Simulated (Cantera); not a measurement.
Reactions in the system H-N-O-V

Cantera with NASA thermochemical tables; ideal gases at 1 bar, condensed phases pure. Values are per mole of reaction as written; species without (g) are pure solids or liquids, kept so even where they would boil at 1 bar. VN, VO: taken at fixed stoichiometry.

3 H2O2(g) + 4 VN → 2 N2O(g) + 3 H2(g) + 4 VO

```json
[
 {"T (K)": "300", "ΔH° (kJ)": "-286.3", "ΔS° (J/K)": "136.1", "ΔG° (kJ)": "-327.1", "log10 K": "56.95"},
 {"T (K)": "525", "ΔH° (kJ)": "-273.2", "ΔS° (J/K)": "169.1", "ΔG° (kJ)": "-361.9", "log10 K": "36.01"},
 {"T (K)": "575", "ΔH° (kJ)": "-270.8", "ΔS° (J/K)": "173.5", "ΔG° (kJ)": "-370.5", "log10 K": "33.66"},
 {"T (K)": "625", "ΔH° (kJ)": "-268.5", "ΔS° (J/K)": "177.3", "ΔG° (kJ)": "-379.3", "log10 K": "31.70"},
 {"T (K)": "675", "ΔH° (kJ)": "-266.3", "ΔS° (J/K)": "180.6", "ΔG° (kJ)": "-388.2", "log10 K": "30.04"},
 {"T (K)": "725", "ΔH° (kJ)": "-264.2", "ΔS° (J/K)": "183.7", "ΔG° (kJ)": "-397.3", "log10 K": "28.63"},
 {"T (K)": "775", "ΔH° (kJ)": "-262.1", "ΔS° (J/K)": "186.5", "ΔG° (kJ)": "-406.6", "log10 K": "27.40"},
 {"T (K)": "825", "ΔH° (kJ)": "-260.0", "ΔS° (J/K)": "189.1", "ΔG° (kJ)": "-416.0", "log10 K": "26.34"},
 {"T (K)": "875", "ΔH° (kJ)": "-257.9", "ΔS° (J/K)": "191.5", "ΔG° (kJ)": "-425.5", "log10 K": "25.40"},
 {"T (K)": "925", "ΔH° (kJ)": "-255.8", "ΔS° (J/K)": "193.9", "ΔG° (kJ)": "-435.1", "log10 K": "24.57"},
 {"T (K)": "975", "ΔH° (kJ)": "-253.7", "ΔS° (J/K)": "196.1", "ΔG° (kJ)": "-444.9", "log10 K": "23.83"},
 {"T (K)": "1025", "ΔH° (kJ)": "-251.7", "ΔS° (J/K)": "198.1", "ΔG° (kJ)": "-454.7", "log10 K": "23.17"}
]
```

2 V2O3 + 2 OH(g) → H2(g) + 4 VO2(g)

| T (K) | ΔH° (kJ) | ΔS° (J/K) | ΔG° (kJ) | log10 K |
|---|---|---|---|---|
| 300 | 1428.2 | 627.5 | 1240.0 | -215.89 |
| 525 | 1411.8 | 586.9 | 1103.7 | -109.81 |
| 575 | 1408.0 | 579.9 | 1074.5 | -97.61 |
| 625 | 1404.1 | 573.6 | 1045.7 | -87.39 |
| 675 | 1400.3 | 567.7 | 1017.1 | -78.71 |
| 725 | 1396.5 | 562.2 | 988.9 | -71.25 |
| 775 | 1392.7 | 557.1 | 960.9 | -64.76 |
| 825 | 1388.8 | 552.3 | 933.2 | -59.08 |
| 875 | 1384.9 | 547.7 | 905.7 | -54.06 |
| 925 | 1380.9 | 543.2 | 878.4 | -49.60 |
| 975 | 1376.8 | 538.9 | 851.3 | -45.61 |
| 1025 | 1372.6 | 534.7 | 824.5 | -42.02 |
